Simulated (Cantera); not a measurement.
# SF6 + H2O + H2 (abatement and gas-phase synthesis)

Feed: 1 mol SF6, 1.6 mol H2O, 0.083 mol H2, equilibrated at 850 K and 2.70 bar.

These are equilibrium values from Cantera (NASA tables, ideal gas, pure condensed phases), not measurements of a reactor. Candidate condensed phases: H2O, H2SO4, S; 43 gas species. The tables' values for SOF2 are old estimates; treat these amounts as uncertain. Kinetics and transport are ignored.

The x(HF) comes out as 0.771 and the x(SO2F2) is 0.178. The x(SF6) comes out as 0.0325. The x(SOF2) comes out as 0.0112 and the x(SF4) is 0.00772. The x(H2F2) is 0.000118, the x(SO2) is 0.000101 and the x(SF3) comes out as 4.59e-6. The gas amount is 4.365 mol and the log10 activity of S(l) (absent) is -8.21. The log10 activity of H2SO4(l) (absent) is -23.53.
